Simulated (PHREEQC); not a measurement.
PHREEQC input (ion-association model, phreeqc.dat):

```
SOLUTION 1
  temp 25
  units mol/kgw
  pH 7 charge
  Cl 1.1
  Mg 0.62
  C(4) 9.1e-05
  S(6) 0.07
END
```

Output (species under 1e-08 mol/kgw left out):

```
Initial solution 1.

-----------------------------Solution composition------------------------------

	Elements           Molality       Moles

	C(4)              9.100e-05   9.100e-05
	Cl                1.100e+00   1.100e+00
	Mg                6.200e-01   6.200e-01
	S(6)              7.000e-02   7.000e-02

----------------------------Description of solution----------------------------

                                       pH  =   4.888      Charge balance
                                       pe  =   4.000
    Specific Conductance (µS/cm,  25°C)  = 65763
                        Density (g/cm³)  =   1.04663
                               Volume (L)  =   1.01354
                        Activity of water  =   0.971
                 Ionic strength (mol/kgw)  =   1.708e+00
                       Mass of water (kg)  =   1.000e+00
                 Total alkalinity (eq/kg)  =  -1.497e-14
                       Total CO2 (mol/kg)  =   9.100e-05
                       Temperature (°C)  =  25.00
                  Electrical balance (eq)  =  -6.943e-11
 Percent error, 100*(Cat-|An|)/(Cat+|An|)  =  -0.00
                               Iterations  =   6
                                  Total H  = 1.110125e+02
                                  Total O  = 5.578642e+01

----------------------------Distribution of species----------------------------

                                               Log       Log       Log    mole V
   Species          Molality    Activity  Molality  Activity     Gamma  cm³/mol

   H+              1.773e-05   1.293e-05    -4.751    -4.888    -0.137      0.00
   H2O             5.551e+01   9.705e-01     1.744    -0.013     0.000     18.07
C(4)          9.100e-05
   CO2             7.100e-05   1.052e-04    -4.149    -3.978     0.171     34.43
   MgHCO3+         1.442e-05   8.199e-06    -4.841    -5.086    -0.245      5.90
   HCO3-           5.577e-06   3.512e-06    -5.254    -5.454    -0.201     29.82
Cl            1.100e+00
   Cl-             1.100e+00   6.455e-01     0.041    -0.190    -0.232     19.20
Mg            6.200e-01
   Mg+2            5.645e-01   1.995e-01    -0.248    -0.700    -0.452    -19.77
   MgSO4           5.551e-02   8.226e-02    -1.256    -1.085     0.171      5.84
   MgHCO3+         1.442e-05   8.199e-06    -4.841    -5.086    -0.245      5.90
   MgOH+           8.151e-08   5.437e-08    -7.089    -7.265    -0.176     (0)
S(6)          7.000e-02
   MgSO4           5.551e-02   8.226e-02    -1.256    -1.085     0.171      5.84
   SO4-2           1.448e-02   1.759e-03    -1.839    -2.755    -0.916     19.33
   HSO4-           2.356e-06   2.211e-06    -5.628    -5.655    -0.028     41.33

------------------------------Saturation indices-------------------------------

  Phase               SI** log IAP   log K(298 K,   1 atm)

  CO2(g)           -2.51     -3.98   -1.47  CO2
  H2(g)           -17.83    -20.93   -3.10  H2
  H2O(g)           -1.52     -0.01    1.50  H2O
  O2(g)           -47.66    -50.55   -2.89  O2

**For a gas, SI = log10(fugacity). Fugacity = pressure * phi / 1 atm.
  For ideal gases, phi = 1.
```

Precipitation was switched off in this run. Ionic strength above about 0.7 mol/kgw puts this run outside the model's range. Rows of some solids may be left out of the saturation table. The pe isn't typed and stays at its default of 4, so the indices of metals, sulfur and redox gases mean little.
